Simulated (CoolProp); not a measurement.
Vapour-liquid equilibrium of R134a (1) + CF3OCH3 (HFE-143m) (2) at 334.4 K; x and y are mole fractions of (1).

Values from CoolProp's multi-fluid Helmholtz-energy mixture model, Tillner-Roth 1994 and Akasaka 2012; pair parameters Bell 2016.

```json
[
 {"x": "0.05", "bubble pressure (kPa)": "1487", "y at the bubble point": "0.057", "dew pressure at overall composition x (kPa)": "1485", "liquid density (mol/L)": "9.543"},
 {"x": "0.2", "bubble pressure (kPa)": "1536", "y at the bubble point": "?", "dew pressure at overall composition x (kPa)": "1530", "liquid density (mol/L)": "9.634"},
 {"x": "0.35", "bubble pressure (kPa)": "?", "y at the bubble point": "0.377", "dew pressure at overall composition x (kPa)": "1573", "liquid density (mol/L)": "9.733"},
 {"x": "0.5", "bubble pressure (kPa)": "?", "y at the bubble point": "0.526", "dew pressure at overall composition x (kPa)": "1613", "liquid density (mol/L)": "9.840"},
 {"x": "0.65", "bubble pressure (kPa)": "1657", "y at the bubble point": "0.671", "dew pressure at overall composition x (kPa)": "?", "liquid density (mol/L)": "9.955"},
 {"x": "0.8", "bubble pressure (kPa)": "1691", "y at the bubble point": "0.813", "dew pressure at overall composition x (kPa)": "1688", "liquid density (mol/L)": "10.08"},
 {"x": "0.95", "bubble pressure (kPa)": "1722", "y at the bubble point": "0.954", "dew pressure at overall composition x (kPa)": "1721", "liquid density (mol/L)": "?"}
]
```

Problem. Some entries are withheld; supply them.

Solution. 
- 0.2, y at the bubble point: 0.221
- 0.35, bubble pressure (kPa): 1580
- 0.5, bubble pressure (kPa): 1620
- 0.65, dew pressure at overall composition x (kPa): 1652
- 0.95, liquid density (mol/L): 10.21

No azeotrope shows between x = 0.05 and 0.95.

Pair parameters are fitted to limited data, so mixtures are less certain than the pure fluids.
